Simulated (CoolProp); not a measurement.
The fluid at 317.21 K and 0.0763 MPa (gas) is heated at constant pressure to 376.9 K. The same conditions are run with several fluids, on thermodynamics alone (safety and materials aside).

The numbers come from the reference Helmholtz-energy equation of state of each fluid (isobutane: Bücker 2006; normal hydrogen: Leachman 2009; R236FA: Pan 2012; n-perfluoropentane: Gao 2022; R1234ze(E): Thol 2016) in CoolProp.

| fluid | heat (kJ/kg) | final density (kg/m³) |
|---|---|---|
| isobutane | 114 | 1.43 |
| normal hydrogen | 861 | 0.0491 |
| R236FA | 54.2 | 3.74 |
| n-perfluoropentane | 52.8 | 7.15 |
| R1234ze(E) | 57.0 | 2.80 |
